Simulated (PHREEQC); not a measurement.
Part of a PHREEQC output (ion-association model, phreeqc.dat) (species under 1e-09 mol/kgw left out):

```
Initial solution 1.

-----------------------------Solution composition------------------------------

	Elements           Molality       Moles

	Mn(2)             8.000e-02   8.000e-02
	N(5)              1.600e-01   1.600e-01

----------------------------Description of solution----------------------------

                                       pH  =   6.167      Charge balance
                                       pe  =   4.000
    Specific Conductance (µS/cm,  20°C)  = 12158
                        Density (g/cm³)  =   1.00916
                               Volume (L)  =   1.00511
                        Activity of water  =   0.996
                 Ionic strength (mol/kgw)  =   2.367e-01
                       Mass of water (kg)  =   1.000e+00
                 Total alkalinity (eq/kg)  =   1.358e-14
                       Temperature (°C)  =  20.00
                  Electrical balance (eq)  =   6.555e-12
 Percent error, 100*(Cat-|An|)/(Cat+|An|)  =   0.00
                               Iterations  =   4
                                  Total H  = 1.110124e+02
                                  Total O  = 5.598622e+01

----------------------------Distribution of species----------------------------

                                               Log       Log       Log    mole V
   Species          Molality    Activity  Molality  Activity     Gamma  cm³/mol

   H+              8.586e-07   6.804e-07    -6.066    -6.167    -0.101      0.00
   OH-             1.442e-08   1.002e-08    -7.841    -7.999    -0.158     -3.66
   H2O             5.551e+01   9.960e-01     1.744    -0.002     0.000     18.05
Mn(2)         8.000e-02
   Mn+2            7.891e-02   2.478e-02    -1.103    -1.606    -0.503    -17.50
   Mn(NO3)2        1.093e-03   1.155e-03    -2.961    -2.938     0.024     42.45
   MnOH+           8.442e-07   6.159e-07    -6.074    -6.210    -0.137     (0)
N(5)          1.600e-01
   NO3-            1.578e-01   1.076e-01    -0.802    -0.968    -0.166     29.42
   Mn(NO3)2        1.093e-03   1.155e-03    -2.961    -2.938     0.024     42.45

------------------------------Saturation indices-------------------------------

  Phase               SI** log IAP   log K(293 K,   1 atm)

  H2(g)           -20.37    -23.46   -3.09  H2
  H2O(g)           -1.64     -0.00    1.63  H2O
  Hausmannite      -9.78     52.51   62.29  Mn3O4
  Manganite        -4.45     20.89   25.34  MnOOH
  O2(g)           -44.25    -47.10   -2.85  O2
  Pyrochroite      -4.47     10.73   15.20  Mn(OH)2
  Pyrolusite      -11.14     31.06   42.19  MnO2:H2O

**For a gas, SI = log10(fugacity). Fugacity = pressure * phi / 1 atm.
  For ideal gases, phi = 1.
```

Task: What share of the N does its main species hold, and what mean charge does dissolved N carry?

Result: NO3- holds 99 % of the N; over all its species the charge per N is -0.99.

Precipitation was switched off in this run. Rows of some solids may be left out of the saturation table. The pe isn't typed and stays at its default of 4, so the indices of metals, sulfur and redox gases mean little.
